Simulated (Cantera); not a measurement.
A perfectly stirred reactor is fed with C2H4 : O2 : N2 = 0.0032 : 0.02 : 1 (molar parts), equivalence ratio 0.48, at 3750 Torr; it is held at 1175 K, and followed from long to short residence time.

Model: GRI-Mech 3.0 (53 species, 325 reactions), integrated in Cantera. GRI-Mech 3.0 was tuned for natural gas; its chemistry of ethylene as a main component is partial and can be far from experiment.

**Question.** What does this change do: N2 1 to 0.58 parts?

**Answer.** 
| quantity | before | after |
|---|---|---|
| x(C2H4) at τ = 9.60 s | 3.30e-6 | 5.19e-6 |
| x(O2) at τ = 9.60 s | 0.0102 | 0.0173 |
| x(CH3) at τ = 9.60 s | 2.39e-8 | 2.87e-8 |
| x(NO) at τ = 9.60 s | 5.60e-8 | 4.34e-8 |
| x(H2O) at τ = 9.60 s | 0.00624 | 0.0106 |
| x(C2H4) at τ = 89.0 ms | 4.68e-5 | 7.20e-5 |
| x(O2) at τ = 89.0 ms | 0.0109 | 0.0184 |
| x(CH3) at τ = 89.0 ms | 5.98e-7 | 7.31e-7 |
| x(NO) at τ = 89.0 ms | 1.28e-8 | 1.25e-8 |
| x(H2O) at τ = 89.0 ms | 0.00609 | 0.0104 |

**Question.** What does this change do: 0.026 parts H2 added?

**Answer.** 
| quantity | before | after |
|---|---|---|
| x(C2H4) at τ = 9.60 s | 3.30e-6 | 2.40e-5 |
| x(O2) at τ = 9.60 s | 0.0102 | 0.000150 |
| x(CH3) at τ = 9.60 s | 2.39e-8 | 3.01e-7 |
| x(NO) at τ = 9.60 s | 5.60e-8 | 1.43e-9 |
| x(H2O) at τ = 9.60 s | 0.00624 | 0.0275 |
| x(C2H4) at τ = 89.0 ms | 4.68e-5 | 8.49e-5 |
| x(O2) at τ = 89.0 ms | 0.0109 | 0.00174 |
| x(CH3) at τ = 89.0 ms | 5.98e-7 | 2.36e-6 |
| x(NO) at τ = 89.0 ms | 1.28e-8 | 1.33e-8 |
| x(H2O) at τ = 89.0 ms | 0.00609 | 0.0262 |
The temperature is held fixed by assumption; the heat of reaction is taken as removed at once.
